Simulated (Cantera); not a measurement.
Cantera with NASA thermochemical tables; ideal gases at 1 bar, condensed phases pure. Values are per mole of reaction as written; species without (g) are pure solids or liquids, kept so even where they would boil at 1 bar. TiO: taken at fixed stoichiometry.

Q: Between 300 and 2348 K, where is each reaction favourable under standard conditions?
- N2(g) + TiO → Ti + N2O(g)

A: 
- N2(g) + TiO → Ti + N2O(g): ΔG° is 617 kJ at 300 K and 585 kJ at 2348 K; it stays positive (K < 1). ΔH° is 586 kJ and ΔS° 1 J/K at 2348 K.
